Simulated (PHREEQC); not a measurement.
**Brine: an equilibrium model**

Dissolve 3.3 mol/kgw NaBr and 0.11 mol/kgw MgCl2 at 25 °C. Closed to the air; pH follows from the charge balance.

Model: Pitzer model, pitzer.dat, run in PHREEQC.

Each row changes one thing in this solution. No solid was allowed to form.

| case | MgOH+ (mol/kgw) | SI of Brucite (Mg(OH)2) | SI of Bischofite (MgCl2:6H2O) |
|---|---|---|---|
| as made | 4.51e-7 | -6.19 | -7.42 |
| NaBr left out | (withheld) | -5.37 | -7.73 |
| NaBr from 3.3 to 4.95 mol/kgw | 6.25e-7 | -6.55 | -7.00 |
| diluted 100-fold with water | 9.75e-9 | -6.42 | -13.32 |
| MgCl2 from 0.11 to 0.22 mol/kgw | 6.39e-7 | -6.21 | -6.48 |
| 0.4 mol/kgw NaCl added | 4.55e-7 | -6.24 | (withheld) |

Question: What belongs in the gaps?

Answer: 
- NaBr left out, MgOH+ (mol/kgw): 2.33e-7
- 0.4 mol/kgw NaCl added, SI of Bischofite (MgCl2:6H2O): -6.46
